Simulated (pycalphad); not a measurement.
## Phase fields of Al-Cr as a text map

Computed with pycalphad from the COST 507 light-alloy database (1999), at 1 atm. The data set is of 1999 and partly superseded. Kinetics are ignored, which matters at the lower temperatures.

Columns run from 0.2 at.% Cr, then 2 to 98 at.% in steps of 2, to 99.8 at.%; rows are temperatures in K.

```
 2242 aaaaaaaaaaaaaaaaaaaaaaaaaaaaaaaaaaaaaaaaaaaaaaaaaaa
 2178 aaaaaaaaaaaaaaaaaaaaaaaaaaaaaaaaaaaaaaaaaaaaaaaabbb
 2115 aaaaaaaaaaaaaaaaaaaaaaaaaaaaaaaaaaaaaaaaaccbbbbbbbb
 2052 aaaaaaaaaaaaaaaaaaaaaaaaaaaaaaaaaaaacccccbbbbbbbbbb
 1988 aaaaaaaaaaaaaaaaaaaaaaaaaaaaaaaaaccccccbbbbbbbbbbbb
 1925 aaaaaaaaaaaaaaaaaaaaaaaaaaaaaacccccccbbbbbbbbbbbbbb
 1862 aaaaaaaaaaaaaaaaaaaaaaaaaaaacccccccbbbbbbbbbbbbbbbb
 1798 aaaaaaaaaaaaaaaaaaaaaaaaaacccccccbbbbbbbbbbbbbbbbbb
 1735 aaaaaaaaaaaaaaaaaaaaaaaaccccccccbbbbbbbbbbbbbbbbbbb
 1672 aaaaaaaaaaaaaaaaaaaaaaccccccccbbbbbbbbbbbbbbbbbbbbb
 1608 aaaaaaaaaaaaaaaaaaaacccccccccbbbbbbbbbbbbbbbbbbbbbb
 1545 aaaaaaaaaaaaaaadddddeeeeeeeeebbbbbbbbbbbbbbbbbbbbbb
 1482 aaaaaaaaaaaaadddddddeeeeeeeeebbbbbbbbbbbbbbbbbbbbbb
 1418 aaaaaaaaaaafffffggggeeeeeeeeebbbbbbbbbbbbbbbbbbbbbb
 1355 aaaaaaaaafffffffhhhhiiiiiiiiiibbbbbbbbbbbbbbbbbbbbb
 1292 aaaaaaajjj?kkkkklllliiiiiiiiiibbbbbbbbbbbbbbbbbbbbb
 1228 aaaajjjjjj?kkkkklllliiiiiiiiiiibbbbbbbbbbbbbbbbbbbb
 1165 aammmmmmnn?kkkkklllliiiiiiiiiiiiboobbbbbbbbbbbbbbbb
 1102 ammmmmmmnn?kkkkkllllppppppppppppppoobbbbbbbbbbbbbbb
 1038 aqqqqqqrnn?kkkkkllllppppppppppppppooobbbbbbbbbbbbbb
  975 aqqqqqqrnn?kkkkkllllppppppppppppppoooobbbbbbbbbbbbb
  912 sttttttrnn?kkkkkllllppppppppppppppoooobbbbbbbbbbbbb
  848 tttttttrnn?kkkkkllllppppppppppppppooooobbbbbbbbbbbb
  785 tttttttrnn?kkkkkllllppppppppppppppooooobbbbbbbbbbbb
  722 tttttttrnn?kkkkkllllppppppppppppppooooobbbbbbbbbbbb
  658 tttttttrnn?kkkkkllllppppppppppppppoooooobbbbbbbbbbb
  595 tttttttrnn?kkkkkllllppppppppppppppoooooobbbbbbbbbbb
  532 tttttttrnn?kkkkkllllppppppppppppppooooooobbbbbbbbbb
```

Key: a = liquid; b = bcc; c = bcc + liquid; d = AL8CR5_H + liquid; e = AL8CR5_H + bcc; f = AL9CR4_H + liquid; g = AL8CR5_H + AL9CR4_H; h = AL8CR5_L + AL9CR4_H; i = AL8CR5_L + bcc; j = AL4CR + liquid; k = AL4CR + AL9CR4_L; l = AL8CR5_L + AL9CR4_L; m = AL11CR2 + liquid; n = AL11CR2 + AL4CR; o = ALCR2 + bcc; p = AL8CR5_L + ALCR2; q = AL13CR2 + liquid; r = AL11CR2 + AL13CR2; s = fcc; t = AL13CR2 + fcc.

Database names, with the compositions (at.%) that they take in these runs: AL8CR5_H: Al 62 Cr 38; AL9CR4_H: Al 69 Cr 31; AL8CR5_L: Al 62 Cr 38; AL9CR4_L: Al 69 Cr 31; AL4CR: Al 80 Cr 20; AL11CR2: Al 85 Cr 15; ALCR2: Cr 67 Al 33; AL13CR2: Al 87 Cr 13.
